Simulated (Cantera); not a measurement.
Input: 1 mol Ti(NMe2)4, 0.43 mol O2, 1.7 mol N2, equilibrated at 1400 °C and 32.0 mbar.

Equilibrium computed with Cantera from the NASA thermochemical tables; the gas is ideal and each condensed phase is pure. Candidate condensed phases: C, C6H6, C7H8, C8H18, H2O, Ti, TiC, TiN, TiO, TiO2, Ti2O3, Ti3O5, Ti4O7; 139 gas species. The feed counts by its element totals alone. TiC: taken at fixed stoichiometry. Rates play no part.

Base state: H2 0.723, N2 0.223, CO 0.0519, HCN 0.00127, H 0.000542, C2H2 (acetylene) 4.13e-5, HNC 3.54e-5, CH4 2.03e-5 (mole fractions); condensed: C(graphite) + TiC(s).

Question: What changes in the equilibrium state with this change: temperature from 1400 °C to 950 °C?

Answer: 
| species | before | after |
|---|---|---|
| H2 | 0.723 | 0.747 |
| N2 | 0.223 | 0.199 |
| CO | 0.0519 | 0.0535 |
| H | 0.000542 | 1.45e-6 |
| C2H2 (acetylene) | 4.13e-5 | 1.17e-7 |
| HNC | 3.54e-5 | 2.07e-7 |
| H2O | 6.75e-7 | 2.57e-5 |
| C(graphite), mol | 6.12 | 7.14 |
| TiC(s), mol | 1.00 | 0 |
| TiN(s), mol | 0 | 1.00 |
TiN: taken at fixed stoichiometry.

Question: What changes in the equilibrium state with this change: O2 from 0.43 to 0.69 mol?

Answer: 
```
species            before    after
----------------  -------  -------
H2                  0.723    0.701
N2                  0.223    0.216
CO                 0.0519   0.0808
CH4               2.03e-5  1.91e-5
HCN               0.00127  0.00123
HNC               3.54e-5  3.43e-5
C(graphite), mol     6.12     5.60
TiC(s), mol          1.00     1.00
```

Question: What changes in the equilibrium state with this change: pressure from 32.0 mbar to 3.60 mbar?

Answer: 
| species | before | after |
|---|---|---|
| H2 | 0.723 | 0.723 |
| N2 | 0.223 | 0.223 |
| CO | 0.0519 | 0.0519 |
| H | 0.000542 | 0.00162 |
| CH4 | 2.03e-5 | 2.28e-6 |
| C2H2 (acetylene) | 4.13e-5 | 4.12e-5 |
| HCN | 0.00127 | 0.00127 |
| HNC | 3.54e-5 | 3.53e-5 |
| C(graphite), mol | 6.12 | 6.12 |
| TiC(s), mol | 1.00 | 1.00 |
